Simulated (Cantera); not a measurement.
## Stirred combustor or abatement burner

A perfectly stirred reactor is fed with C₂H₆ : O₂ : N₂ = 1.4 : 3.57 : 13.4 (molar parts), at 0.987 atm; it is adiabatic with a 775 K inlet, and is followed from long to short residence time, starting on the burning branch (τ in s: 0.021, 0.013, 0.0078, 0.0047, 0.0028, 0.0017, 0.001, 0.00062, 0.00037, 0.00022, 0.00014, 8.1e-05, 4.9e-05).

Detailed kinetics in Cantera: GRI-Mech 3.0 (53 species, 325 reactions).

```
τ (s)    T (K)    x C₂H₆      x O₂   x CO₂    x N₂O     x CH₃    x HCO    x CO
-------  -----  --------  --------  ------  -------  --------  -------  ------
0.021     2356   6.79e-7  0.000452  0.0511  3.49e-8   1.25e-5  2.35e-7  0.0854
0.013     2347   1.06e-6  0.000578  0.0510  3.82e-8   1.70e-5  3.34e-7  0.0854
0.0078    2336   1.69e-6  0.000753  0.0509  4.20e-8   2.34e-5  4.96e-7  0.0854
0.0047    2324   2.69e-6  0.000976  0.0507  4.61e-8   3.26e-5  7.46e-7  0.0854
0.0028    2311   4.34e-6   0.00126  0.0505  5.09e-8   4.64e-5  1.15e-6  0.0854
0.0017    2297   6.91e-6   0.00161  0.0501  5.64e-8   6.68e-5  1.77e-6  0.0855
0.0010    2282   1.14e-5   0.00209  0.0497  6.38e-8  0.000101  2.85e-6  0.0857
0.00062   2268   1.82e-5   0.00266  0.0491  7.24e-8  0.000150  4.43e-6  0.0860
0.00037   2253   3.06e-5   0.00354  0.0481  8.41e-8  0.000238  7.20e-6  0.0866
0.00022   2234   5.31e-5   0.00493  0.0466  9.67e-8  0.000387  1.19e-5  0.0876
0.00014   2212   8.88e-5   0.00689  0.0444  1.04e-7  0.000607  1.86e-5  0.0889
8.1e-5    2168  0.000181    0.0112  0.0397  9.38e-8   0.00110  3.24e-5  0.0916
4.9e-5    2063  0.000490    0.0223  0.0303  4.91e-8   0.00230  5.54e-5  0.0954
```
x: mole fraction; the columns are a selection and need not sum to one.
